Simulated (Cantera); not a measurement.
Cantera with NASA thermochemical tables; ideal gases at 1 bar, condensed phases pure. Values are per mole of reaction as written; species without (g) are pure solids or liquids, kept so even where they would boil at 1 bar.

Between 300 and 1900 K, where is each reaction favourable under standard conditions?
- 2 SiO(g) + Si3N4 + 4 H(g) ⇌ 2 Si2N2O + SiH4(g)


- 2 SiO(g) + Si3N4 + 4 H(g) ⇌ 2 Si2N2O + SiH4(g): ΔG° is -1578 kJ at 300 K and -440 kJ at 1900 K; it stays negative (K > 1). ΔH° is -1778 kJ and ΔS° -704 J/K at 1900 K.
